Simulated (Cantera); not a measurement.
A perfectly stirred reactor is fed with C2H4 : O2 : N2 = 1 : 5.36 : 58.9 (molar parts), equivalence ratio 0.56, at 1.01 bar; it is adiabatic with a 625 K inlet, and is followed from long to short residence time, starting on the burning branch (τ in s: 0.051, 0.015, 0.0045, 0.0013, 0.0004, 0.00012, 3.5e-05, 1e-05, 3.1e-06).

Cantera simulation using GRI-Mech 3.0 (53 species, 325 reactions); the numbers are that mechanism's predictions, not measurements. GRI-Mech 3.0 was tuned for natural gas; its chemistry of ethylene as a main component is partial and can be far from experiment.

### Question
Predict: blow-out, bracketed by the residence times tried; x(C2H4) at τ = 51.0 ms; x(O2) at τ = 51.0 ms; x(OH) at τ = 51.0 ms; x(HO2) at τ = 51.0 ms; x(C2H4) at τ = 0.400 ms; x(O2) at τ = 0.400 ms.

### Answer
blow-out, bracketed by the residence times tried: burning at 15.0 ms, out at 4.50 ms
x(C2H4) at τ = 51.0 ms: 4.34e-5
x(O2) at τ = 51.0 ms: 0.0371
x(OH) at τ = 51.0 ms: 0.000111
x(HO2) at τ = 51.0 ms: 1.05e-5
x(C2H4) at τ = 0.400 ms: 0.0153
x(O2) at τ = 0.400 ms: 0.0821
